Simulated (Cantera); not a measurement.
What does this Cantera script print?

```python
import numpy as np
import cantera as ct

gas_names = """
    N2 CL NH3 H H2 CL2
""".split()
cond_names = """
    NH4CL(a) NH4CL(b)
""".split()


# ... load() reads the species with a 1 bar reference pressure and builds the phases ...
species = {s.name: s for s in load("nasa_gas.yaml", gas_names) + load("nasa_condensed.yaml", cond_names)}
# Each term lists the table entries of one substance; the one whose range holds T is used.
reactions = {
    '6 NH4Cl + N2(g) = 6 Cl(g) + 8 NH3(g)':
        [(-6, ['NH4CL(a)', 'NH4CL(b)']), (-1, ['N2']), (6, ['CL']), (8, ['NH3'])],
    '2 Cl(g) + N2(g) + 8 H(g) = 2 NH4Cl':
        [(-2, ['CL']), (-1, ['N2']), (-8, ['H']), (2, ['NH4CL(a)', 'NH4CL(b)'])],
    '4 H2(g) + Cl2(g) + N2(g) = 2 NH4Cl':
        [(-4, ['H2']), (-1, ['CL2']), (-1, ['N2']), (2, ['NH4CL(a)', 'NH4CL(b)'])],
}


def pick(names, T):
    return next(species[n] for n in names if species[n].thermo.min_temp <= T <= species[n].thermo.max_temp)


results = []
for label, terms in reactions.items():
    print(label)
    print("     T/K   dH/kJ  dS/(J/K)   dG/kJ   log10 K")
    for T in [300, 548, 573, 598, 623, 648, 673, 698, 723, 748, 773]:
        used = [(nu, pick(names, T)) for nu, names in terms]
        dH = sum(nu * s.thermo.h(T) for nu, s in used) / 1e6
        dS = sum(nu * s.thermo.s(T) for nu, s in used) / 1e3
        dG = dH - T * dS / 1e3
        logK = -dG * 1e6 / (ct.gas_constant * T * np.log(10))
        results.append((label, T, dH, dS, dG, logK, [s.name for _, s in used]))
        print(f"{T:8g} {dH:8.1f} {dS:8.1f} {dG:8.1f} {logK:8.2f}")
```

It prints:

```
6 NH4Cl + N2(g) = 6 Cl(g) + 8 NH3(g)
     T/K   dH/kJ  dS/(J/K)   dG/kJ   log10 K
     300   2247.4   1771.0   1716.1  -298.79
     548   2184.6   1622.6   1295.4  -123.47
     573   2181.5   1617.1   1254.9  -114.39
     598   2178.1   1611.3   1214.6  -106.09
     623   2174.5   1605.4   1174.3   -98.46
     648   2170.6   1599.2   1134.3   -91.43
     673   2166.4   1592.9   1094.4   -84.94
     698   2162.0   1586.4   1054.6   -78.92
     723   2157.2   1579.8   1015.1   -73.33
     748   2152.2   1572.9    975.7   -68.13
     773   2146.9   1566.0    936.4   -63.28
2 Cl(g) + N2(g) + 8 H(g) = 2 NH4Cl
     T/K   dH/kJ  dS/(J/K)   dG/kJ   log10 K
     300  -2615.8  -1250.2  -2240.8   390.14
     548  -2619.7  -1261.7  -1928.3   183.80
     573  -2620.9  -1263.8  -1896.8   172.90
     598  -2622.0  -1265.6  -1865.1   162.91
     623  -2622.9  -1267.1  -1833.5   153.72
     648  -2623.7  -1268.3  -1801.8   145.24
     673  -2624.3  -1269.3  -1770.1   137.38
     698  -2624.8  -1270.0  -1738.3   130.08
     723  -2625.2  -1270.5  -1706.6   123.29
     748  -2625.4  -1270.8  -1674.8   116.95
     773  -2625.5  -1271.0  -1643.0   111.02
4 H2(g) + Cl2(g) + N2(g) = 2 NH4Cl
     T/K   dH/kJ  dS/(J/K)   dG/kJ   log10 K
     300   -629.1   -747.5   -404.9    70.49
     548   -618.5   -723.5   -222.0    21.16
     573   -618.2   -723.0   -203.9    18.59
     598   -617.8   -722.3   -185.8    16.23
     623   -617.2   -721.4   -167.8    14.07
     648   -616.5   -720.3   -149.8    12.07
     673   -615.7   -719.1   -131.8    10.23
     698   -614.8   -717.7   -113.8     8.52
     723   -613.7   -716.2    -95.9     6.93
     748   -612.5   -714.6    -78.0     5.45
     773   -611.2   -712.8    -60.2     4.06
```

Standard-state values (1 bar) from the NASA 1993 polynomials, evaluated with Cantera. Condensed species are held in their standard states even where they would react or evaporate.
